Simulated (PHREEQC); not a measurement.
PHREEQC input (ion-association model, wateq4f.dat):

```
SOLUTION 1
  temp 44
  units mol/kgw
  pH 7 charge
  S(6) 0.2217
  Ni 0.0017
  Na 0.34
  Fe(2) 0.05
END
```

Output (species under 1e-08 mol/kgw left out):

```
Initial solution 1.

-----------------------------Solution composition------------------------------

	Elements           Molality       Moles

	Fe(2)             5.000e-02   5.000e-02
	Na                3.400e-01   3.400e-01
	Ni                1.700e-03   1.700e-03
	S(6)              2.217e-01   2.217e-01

----------------------------Description of solution----------------------------

                                       pH  =   5.985      Charge balance
                                       pe  =   4.000
                        Activity of water  =   0.991
                 Ionic strength (mol/kgw)  =   4.986e-01
                       Mass of water (kg)  =   1.000e+00
                 Total alkalinity (eq/kg)  =   7.164e-17
                       Temperature (°C)  =  44.00
                  Electrical balance (eq)  =   5.551e-15
 Percent error, 100*(Cat-|An|)/(Cat+|An|)  =   0.00
                               Iterations  =   8
                                  Total H  = 1.110125e+02
                                  Total O  = 5.639303e+01

----------------------------Distribution of species----------------------------

                                               Log       Log       Log    mole V
   Species          Molality    Activity  Molality  Activity     Gamma  cm³/mol

   H+              1.363e-06   1.034e-06    -5.865    -5.985    -0.120      0.00
   OH-             5.672e-08   3.538e-08    -7.246    -7.451    -0.205     (0)
   H2O             5.551e+01   9.909e-01     1.744    -0.004     0.000     18.19
Fe(2)         5.000e-02
   FeSO4           2.986e-02   3.350e-02    -1.525    -1.475     0.050     (0)
   Fe+2            2.013e-02   4.825e-03    -1.696    -2.317    -0.620     (0)
   FeOH+           8.248e-06   5.553e-06    -5.084    -5.255    -0.172     (0)
   FeHSO4+         3.531e-07   2.560e-07    -6.452    -6.592    -0.140     (0)
Na            3.400e-01
   Na+             2.927e-01   2.048e-01    -0.534    -0.689    -0.155     (0)
   NaSO4-          4.729e-02   3.237e-02    -1.325    -1.490    -0.165     (0)
Ni            1.700e-03
   NiSO4           1.037e-03   1.163e-03    -2.984    -2.934     0.050     (0)
   Ni+2            6.572e-04   1.817e-04    -3.182    -3.741    -0.558     (0)
   Ni(SO4)2-2      5.458e-06   1.509e-06    -5.263    -5.821    -0.558     (0)
   NiOH+           1.163e-07   8.436e-08    -6.934    -7.074    -0.140     (0)
S(6)          2.217e-01
   SO4-2           1.435e-01   2.816e-02    -0.843    -1.550    -0.707     (0)
   NaSO4-          4.729e-02   3.237e-02    -1.325    -1.490    -0.165     (0)
   FeSO4           2.986e-02   3.350e-02    -1.525    -1.475     0.050     (0)
   NiSO4           1.037e-03   1.163e-03    -2.984    -2.934     0.050     (0)
   HSO4-           6.705e-06   4.414e-06    -5.174    -5.355    -0.182     (0)
   Ni(SO4)2-2      5.458e-06   1.509e-06    -5.263    -5.821    -0.558     (0)
   FeHSO4+         3.531e-07   2.560e-07    -6.452    -6.592    -0.140     (0)

------------------------------Saturation indices-------------------------------

  Phase               SI** log IAP   log K(317 K,   1 atm)

  Bunsenite        -3.17      8.23   11.40  NiO
  H2(g)           -19.97    -23.20   -3.23  H2
  H2O(g)           -1.05     -0.00    1.05  H2O
  Melanterite      -1.89     -3.89   -2.01  FeSO4:7H2O
  Mirabilite       -2.69     -2.97   -0.28  Na2SO4:10H2O
  Morenosite       -3.09     -5.32   -2.23  NiSO4:7H2O
  Ni(OH)2          -3.91      8.22   12.14  Ni(OH)2
  Ni4(OH)6SO4     -12.62     19.38   32.00  Ni4(OH)6SO4
  O2(g)           -37.22    -40.23   -3.00  O2
  Retgersite       -3.32     -5.31   -1.99  NiSO4:6H2O
  Thenardite       -2.72     -2.93   -0.20  Na2SO4

**For a gas, SI = log10(fugacity). Fugacity = pressure * phi / 1 atm.
  For ideal gases, phi = 1.
```

Precipitation was switched off in this run. Complexes and solids missing from the database can't appear. At this temperature some constants are extrapolated from 25 °C, and those without enthalpy data are left unchanged. Rows of some solids may be left out of the saturation table. The pe isn't typed and stays at its default of 4, so the indices of metals, sulfur and redox gases mean little. Solids whose constants lack an enthalpy keep their 25 °C log K in the table.
